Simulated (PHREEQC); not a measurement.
PHREEQC input (ion-association model, phreeqc.dat):

```
PHASES
  Fix_H+
    H+ = H+
    -log_k 0
SOLUTION 1
  temp 20
  units mol/kgw
  pH 7 charge
  Cl 0.1
  Na 0.1
END
SELECTED_OUTPUT 1
  -reset false
  -pH true
  -pe true
  -ionic_strength true
  -water true
  -totals Ba Cl Na S S(-2) S(6)
  -molalities H+ Na+ Ba+2 Cl- SO4-2 OH- O2 HSO4- S-2 HS-
    H2S NaOH NaSO4- BaOH+ BaSO4
  -equilibrium_phases Barite
  -saturation_indices Halite
PRINT
  -reset false
USE solution 1
EQUILIBRIUM_PHASES 1
  Fix_H+ -2 HCl 10
    -force_equality true
  Barite 0 0.05
  O2(g) -0.68 10
END
# ... the last block is repeated for the other 12 points of pH, with NaOH or the acid as the point needs
```

Selected output (columns that matter, 13 of 13 rows; pH added in front):

```
pH	mu	Ba	Cl	Na	S	m_H+	m_Na+	m_Ba+2	m_Cl-	m_SO4-2	m_OH-	m_HSO4-	Barite	si_Halite
2	0.11231	3.9978e-05	0.11218	0.1	3.9978e-05	0.012169	0.099996	3.9915e-05	0.11218	2.5242e-05	9.0403e-13	1.0263e-05	0.04996	-3.7431
2.75	0.10228	3.4517e-05	0.10216	0.1	3.4517e-05	0.002154	0.099995	3.4455e-05	0.10216	2.747e-05	5.0378e-12	2.0354e-06	0.049965	-3.777
3.5	0.10051	3.3491e-05	0.10038	0.1	3.3491e-05	0.0003827	0.099995	3.3428e-05	0.10038	2.7986e-05	2.8282e-11	3.7042e-07	0.049967	-3.7834
4.25	0.10019	3.3307e-05	0.10007	0.1	3.3307e-05	6.8045e-05	0.099995	3.3244e-05	0.10007	2.8083e-05	1.5899e-10	6.6153e-08	0.049967	-3.7845
5	0.10014	3.3274e-05	0.10001	0.1	3.3274e-05	1.21e-05	0.099995	3.3211e-05	0.10001	2.8101e-05	8.9403e-10	1.1773e-08	0.049967	-3.7847
5.75	0.10013	3.3268e-05	0.1	0.1	3.3268e-05	2.1517e-06	0.099995	3.3205e-05	0.1	2.8104e-05	5.0275e-09	2.0938e-09	0.049967	-3.7847
6.5	0.10012	3.3267e-05	0.1	0.1	3.3267e-05	3.8263e-07	0.099995	3.3204e-05	0.1	2.8104e-05	2.8272e-08	3.7235e-10	0.049967	-3.7847
7.25	0.10012	3.3267e-05	0.1	0.1	3.3267e-05	6.8042e-08	0.099995	3.3204e-05	0.1	2.8104e-05	1.5898e-07	6.6215e-11	0.049967	-3.7847
8	0.10012	3.3267e-05	0.1	0.1	3.3267e-05	1.21e-08	0.099996	3.3204e-05	0.1	2.8104e-05	8.9402e-07	1.1775e-11	0.049967	-3.7847
8.75	0.10013	3.3267e-05	0.1	0.10001	3.3267e-05	2.1517e-09	0.1	3.3204e-05	0.1	2.8105e-05	5.0275e-06	2.0939e-12	0.049967	-3.7847
9.5	0.10015	3.3271e-05	0.1	0.10003	3.3271e-05	3.8264e-10	0.10002	3.3207e-05	0.1	2.8107e-05	2.8272e-05	3.7237e-13	0.049967	-3.7846
10.25	0.10028	3.3291e-05	0.1	0.10016	3.3291e-05	6.8048e-11	0.10015	3.3219e-05	0.1	2.8121e-05	0.00015901	6.6226e-14	0.049967	-3.7842
11	0.10102	3.3406e-05	0.1	0.10089	3.3406e-05	1.2105e-11	0.10089	3.3291e-05	0.1	2.8196e-05	0.00089479	1.1786e-14	0.049967	-3.7815
```
